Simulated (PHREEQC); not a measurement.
1 kg of water holding 0.18 mol/kgw MgSO4, 0.25 mol/kgw H3BO3, 0.042 mol/kgw MgCl2 and 0.11 mol/kgw KCl is evaporated at 25 °C; the solids stay in contact with the brine. No CO2 enters from the air. Solids allowed: Arcanite, Bischofite, Brucite, Carnallite, Epsomite, Hexahydrite, Kainite, Kieserite, Leonite, Misenite, Schoenite, Sylvite, Boric_acid,s, KB5O8:4H2O, K2B4O7:4H2O, MgCl2_4H2O. Others were left out.

The numbers come from PHREEQC with the Pitzer model, pitzer.dat.

```tsv
water left (kg)	ionic strength	water activity	Boric_acid,s (mol)	Kainite (mol)	Epsomite (mol)	Kieserite (mol)	Leonite (mol)	pH
1	0.956	0.986	0	0	0	0	0	4.62
0.8219	1.16	0.983	0	0	0	0	0	4.50
0.6755	1.42	0.980	0	0	0	0	0	4.37
0.5552	1.72	0.976	0	0	0	0	0	4.22
0.4563	2.09	0.970	0	0	0	0	0	4.07
0.375	2.55	0.963	0	0	0	0	0	3.90
0.3082	3.10	0.955	0	0	0	0	0	3.72
0.2534	3.77	0.946	0.0230	0	0	0	0	3.61
0.2082	4.59	0.936	0.0651	0	0	0	0	3.56
0.1711	5.59	0.923	0.0998	0	0	0	0	3.51
0.1407	6.80	0.905	0.128	0	0	0	0	3.44
0.1156	8.27	0.880	0.152	0	0	0	0	3.36
0.09502	10.1	0.846	0.171	0	0	0	0	3.26
0.0762	10.9	0.814	0.195	0	0	0	0	3.15
0.05992	11.9	0.770	0.213	0	0.00758	0	0	3.03
0.04283	11.9	0.721	0.229	0	0.0472	0	0	2.89
0.03212	12.7	0.648	0.238	0	0.0656	0	0.0409	2.66
0.02296	13.1	0.618	0.242	0.0432	0.0686	0	0.0236	2.56
0.01543	13.1	0.618	0.245	0.0926	0.0690	0	0.00211	2.56
0.0115	14.0	0.545	0.247	0.106	0.0522	0.0136	0	2.27
0.0115	14.0	0.545	0.247	0.106	0.0126	0.0532	0	2.27
```

Boric_acid,s from water left = 0.2534 kg (pH 3.61); Schoenite from water left = 0.0762 kg (pH 3.15), last present at water left = 0.04283 kg; Epsomite from water left = 0.05992 kg (pH 3.03); Leonite from water left = 0.03212 kg (pH 2.66), last present at water left = 0.01543 kg; Kainite from water left = 0.02296 kg (pH 2.56); Kieserite from water left = 0.0115 kg (pH 2.27).

Species that the database lacks are ignored.
